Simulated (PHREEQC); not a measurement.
PHREEQC input (Pitzer model, pitzer.dat):

```
SOLUTION 1
  temp 5
  units mmol/kgw
  pH 3.34
  Na 66
  K 3.37
  Ca 3.21
  Mg 3.21
  Cl 11.5 charge
  S(6) 36.2
  Li 0.0318
  B 0.0181
  Ba 0.02
END
```

Output (species under 1e-12 mol/kgw left out):

```
Initial solution 1.

-----------------------------Solution composition------------------------------

	Elements           Molality       Moles

	B                 1.810e-05   1.810e-05
	Ba                2.000e-05   2.000e-05
	Ca                3.210e-03   3.210e-03
	Cl                1.087e-02   1.087e-02  Charge balance
	K                 3.370e-03   3.370e-03
	Li                3.180e-05   3.180e-05
	Mg                3.210e-03   3.210e-03
	Na                6.600e-02   6.600e-02
	S(6)              3.620e-02   3.620e-02

----------------------------Description of solution----------------------------

                                       pH  =   3.340
                                       pe  =   4.000
    Specific Conductance (µS/cm,   5°C)  = 4813
                        Density (g/cm³)  =   1.00531
                               Volume (L)  =   1.00041
                        Activity of water  =   0.998
                 Ionic strength (mol/kgw)  =   1.252e-01
                       Mass of water (kg)  =   1.000e+00
                 Total alkalinity (eq/kg)  =  -9.835e-04
                       Temperature (°C)  =   5.00
                  Electrical balance (eq)  =  -1.958e-12
 Percent error, 100*(Cat-|An|)/(Cat+|An|)  =  -0.00
                               Iterations  =  10
                         Gamma iterations  =   3
                      Osmotic coefficient  =   0.83141
                         Density of water  =   0.99996
                                  Total H  = 1.110135e+02
                                  Total O  = 5.565107e+01

----------------------------Distribution of species----------------------------

                                                    MacInnes  MacInnes
                                MacInnes       Log       Log       Log    mole V
   Species          Molality    Activity  Molality  Activity     Gamma  cm³/mol

   H+              6.227e-04   4.571e-04    -3.206    -3.340    -0.134      0.00
   OH-             5.537e-12   4.070e-12   -11.257   -11.390    -0.134     -5.13
   H2O             5.551e+01   9.982e-01     1.744    -0.001     0.000     18.02
B             1.810e-05
   B(OH)3          1.810e-05   1.791e-05    -4.742    -4.747    -0.005     37.15
   B(OH)4-         3.145e-11   2.256e-11   -10.502   -10.647    -0.144     (0)
   CaB(OH)4+       1.024e-12   7.409e-13   -11.990   -12.130    -0.140     (0)
Ba            2.000e-05
   Ba+2            2.000e-05   5.488e-06    -4.699    -5.261    -0.562    -13.62
Ca            3.210e-03
   Ca+2            3.210e-03   7.351e-04    -2.493    -3.134    -0.640    -18.00
   CaB(OH)4+       1.024e-12   7.409e-13   -11.990   -12.130    -0.140     (0)
Cl            1.087e-02
   Cl-             1.087e-02   8.181e-03    -1.964    -2.087    -0.123     17.23
K             3.370e-03
   K+              3.370e-03   2.495e-03    -2.472    -2.603    -0.131      8.35
Li            3.180e-05
   Li+             3.180e-05   2.469e-05    -4.498    -4.607    -0.110     -0.47
Mg            3.210e-03
   Mg+2            3.210e-03   8.735e-04    -2.493    -3.059    -0.565    -20.39
Na            6.600e-02
   Na+             6.600e-02   4.967e-02    -1.180    -1.304    -0.123     -2.46
S(6)          3.620e-02
   SO4-2           3.584e-02   1.080e-02    -1.446    -1.967    -0.521     12.07
   HSO4-           3.608e-04   2.753e-04    -3.443    -3.560    -0.117     38.45

------------------------------Saturation indices-------------------------------

  Phase               SI** log IAP   log K(278 K,   1 atm)

  Arcanite         -4.97     -7.17   -2.20  K2SO4
  Barite            2.83     -7.23  -10.06  BaSO4
  Bischofite      -12.08     -7.24    4.84  MgCl2:6H2O
  Borax           -27.38    -14.92   12.46  Na2(B4O5(OH)4):8H2O
  Boric_acid,s     -4.72     -4.75   -0.03  B(OH)3
  Brucite         -14.70    -25.84  -11.14  Mg(OH)2
  Carnallite      -16.23    -11.93    4.30  KMgCl3:6H2O
  Epsomite         -3.02     -5.03   -2.01  MgSO4:7H2O
  Glaserite        -8.93    -13.05   -4.12  NaK3(SO4)2
  Glauberite       -4.43     -9.67   -5.25  Na2Ca(SO4)2
  Goergeyite       -1.79    -32.68  -30.88  K2Ca5(SO4)6H2O
  Gypsum           -0.49     -5.10   -4.61  CaSO4:2H2O
  H2O(g)           -2.06     -0.00    2.06  H2O
  Halite           -4.91     -3.39    1.52  NaCl
  Hexahydrite      -3.52     -5.03   -1.51  MgSO4:6H2O
  K2B4O7:4H2O     -31.42    -17.51   13.91  K2B4O7:4H2O
  Kainite          -9.52     -9.72   -0.19  KMgClSO4:3H2O
  KB5O8:4H2O      -27.67    -22.99    4.67  KB5O8:4H2O
  Kieserite        -5.04     -5.03    0.02  MgSO4:H2O
  Leonhardite      -4.14     -5.03   -0.89  MgSO4:4H2O
  Leonite          -8.22    -12.20   -3.98  K2Mg(SO4)2:4H2O
  MgCl2_2H2O      -23.58     -7.23   16.34  MgCl2:2H2O
  MgCl2_4H2O      -14.62     -7.24    7.38  MgCl2:4H2O
  Mirabilite       -2.33     -4.58   -2.25  Na2SO4:10H2O
  Misenite        -43.82    -54.63  -10.81  K8H6(SO4)7
  NaB5O8:5H2O     -27.59    -21.70    5.89  NaB5O8:5H2O
  NaBO2:4H2O      -12.28     -2.71    9.57  NaBO2:4H2O
  Pentahydrite     -3.74     -5.03   -1.28  MgSO4:5H2O
  Polyhalite       -8.66    -22.40  -13.74  K2MgCa2(SO4)4:2H2O
  Portlandite     -20.72    -25.91   -5.19  Ca(OH)2
  Schoenite        -7.87    -12.20   -4.33  K2Mg(SO4)2:6H2O
  Sylvite          -5.33     -4.69    0.64  KCl
  Syngenite        -6.25    -12.27   -6.02  K2Ca(SO4)2:H2O
  Thenardite       -4.37     -4.57   -0.20  Na2SO4

**For a gas, SI = log10(fugacity). Fugacity = pressure * phi / 1 atm.
  For ideal gases, phi = 1.
```

No solid was allowed to form. Examples of supersaturated solids here: Barite. Others may be too. Species that the database lacks are ignored. Away from 25 °C the constants follow the database's enthalpies or fits; those with neither stay at their 25 °C values. Rows of some solids may be left out of the saturation table. The pe isn't typed and stays at its default of 4, so the indices of metals, sulfur and redox gases mean little. Solids whose constants lack an enthalpy keep their 25 °C log K in the table.
